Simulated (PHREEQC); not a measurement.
Make-up at 20 °C: 0.0063 mol/kgw NiSO4 and 0.0004 mol/kgw HCl. Closed to the air; pH follows from the charge balance.

Model: ion-association model, wateq4f.dat, run in PHREEQC.

Q: Give the saturation index SI = log(IAP/K) of Ni(OH)2 (Ni(OH)2), Morenosite (NiSO4:7H2O), before anything precipitates. Which could form?

A: Ni(OH)2 -5.88; Morenosite -2.71. All of them are undersaturated. (pH 3.54.)

A positive SI says that a solid can form, not how fast.
